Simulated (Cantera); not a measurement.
An isothermal, constant-pressure homogeneous reactor starts with C₂H₆ : O₂ : N₂ = 0.006 : 0.048 : 1 (molar parts), equivalence ratio 0.44, at 1573 K and 1.00 atm.

Cantera simulation using GRI-Mech 3.0 (53 species, 325 reactions); the numbers are that mechanism's predictions, not measurements. The temperature is held fixed by assumption; the heat of reaction is taken as removed at once.

One state of this run: x C₂H₆ = <1e-12; x O₂ = 0.0259; x CH₂ = <1e-12; x H₂ = 0.000525; x C₂H₂ = <1e-12; x N₂O = 3.63e-7. x: mole fraction; the columns are a selection and need not sum to one.

### Question
Which value of t (s) does it belong to?
A. 0.345
B. 0.119
C. 0.00488
D. 0.000580

### Answer
D, 0.000580
